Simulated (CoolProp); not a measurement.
The fluid at 298.15 K and 1.83 MPa flows at 0.85 m/s in a round tube of 2 mm bore and 1.5 µm roughness, fully developed (64/Re and Nu = 3.66 if laminar; Colebrook and Gnielinski if turbulent). The same conditions are run with several fluids, on thermodynamics alone (safety and materials aside).

Computed with CoolProp (reference Helmholtz-energy equation of state of each fluid (C3F8 (R218): Lemmon 2006; n-decane: Lemmon 2006; R1234ze(E): Thol 2016; R407C: Lemmon 2003)). Blends and air are pseudo-pure fits.

| fluid | Reynolds number | Darcy friction factor | pressure drop (Pa/m) | heat-transfer coefficient (W/(m² K)) | mass flow (kg/h) |
|---|---|---|---|---|---|
| C3F8 (R218) | 13000 | [?] | [?] | [?] | 12.9 |
| n-decane | 1430 | 0.0448 | [?] | [?] | 7.00 |
| R1234ze(E) | 10300 | 0.0318 | 6720 | [?] | [?] |
| R407C | 12600 | 0.0303 | 6250 | 2940 | 11.0 |

### Question
Fill in the missing entries.

### Answer

- C3F8 (R218), Darcy friction factor: 0.0301
- C3F8 (R218), pressure drop (Pa/m): 7280
- C3F8 (R218), heat-transfer coefficient (W/(m² K)): 1980
- n-decane, pressure drop (Pa/m): 5890
- n-decane, heat-transfer coefficient (W/(m² K)): 238
- R1234ze(E), heat-transfer coefficient (W/(m² K)): 2390
- R1234ze(E), mass flow (kg/h): 11.2

Transport values come from each fluid's own correlations; those of C3F8 (R218), R1234ze(E) are estimates that may be off by 10 % or more.
